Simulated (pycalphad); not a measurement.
Source of the numbers: pycalphad with the COST 507 light-alloy database (1999); pressure 1 atm. No gas phase is included, though pure Mg would boil below 1377 °C. The database dates from 1999; later assessments differ in places, in temperatures and in the compounds included. Not assessed as a whole: an extrapolation from subsystems, which can miss ternary compounds. Diffusion is slow at the low end, where real alloys seldom reach equilibrium.

Molar enthalpy of Mg-0.6165Si-2.01Mn (wt.%) in equilibrium (SER reference):

```json
[
 {"T (°C)": "1377", "H (kJ/mol)": "51.37", "phases": "liquid"},
 {"T (°C)": "1302", "H (kJ/mol)": "48.79", "phases": "liquid"},
 {"T (°C)": "1227", "H (kJ/mol)": "46.21", "phases": "liquid"},
 {"T (°C)": "1152", "H (kJ/mol)": "43.63", "phases": "liquid"},
 {"T (°C)": "1077", "H (kJ/mol)": "41.06", "phases": "liquid"},
 {"T (°C)": "1002", "H (kJ/mol)": "38.48", "phases": "liquid"},
 {"T (°C)": "927", "H (kJ/mol)": "35.90", "phases": "liquid"},
 {"T (°C)": "852", "H (kJ/mol)": "33.33", "phases": "liquid"},
 {"T (°C)": "802", "H (kJ/mol)": "31.61", "phases": "liquid"},
 {"T (°C)": "777", "H (kJ/mol)": "30.76", "phases": "liquid"},
 {"T (°C)": "702", "H (kJ/mol)": "27.98", "phases": "liquid + MN5SI3"},
 {"T (°C)": "627", "H (kJ/mol)": "16.71", "phases": "hcp + MN5SI3 + MG2SI"},
 {"T (°C)": "602", "H (kJ/mol)": "15.91", "phases": "hcp + MN5SI3 + MG2SI"},
 {"T (°C)": "552", "H (kJ/mol)": "14.34", "phases": "hcp + MN5SI3 + MG2SI"},
 {"T (°C)": "477", "H (kJ/mol)": "12.05", "phases": "hcp + MN5SI3 + MG2SI"},
 {"T (°C)": "402", "H (kJ/mol)": "9.84", "phases": "hcp + MN5SI3 + MG2SI"},
 {"T (°C)": "327", "H (kJ/mol)": "7.69", "phases": "hcp + MN5SI3 + MG2SI"},
 {"T (°C)": "252", "H (kJ/mol)": "5.60", "phases": "hcp + MN5SI3 + MG2SI"},
 {"T (°C)": "177", "H (kJ/mol)": "3.57", "phases": "hcp + MN5SI3 + MG2SI"},
 {"T (°C)": "102", "H (kJ/mol)": "1.60", "phases": "hcp + MN5SI3 + MG2SI"}
]
```

Cooling from 777 °C to 627 °C, across the freezing range, releases 14.0 kJ/mol, or 571 J/g. The slope is 34 J/(mol K) in the liquid and 32 J/(mol K) just below the solidus, where it includes any heat of precipitation. Liquidus 766 °C, solidus 639 °C. Changes were sought between steps of 25 K, so a narrower field can be missed.

Database names, with the compositions (at.%) that they take in these runs: MN5SI3: Mn 62 Si 37; MG2SI: Mg 67 Si 33.
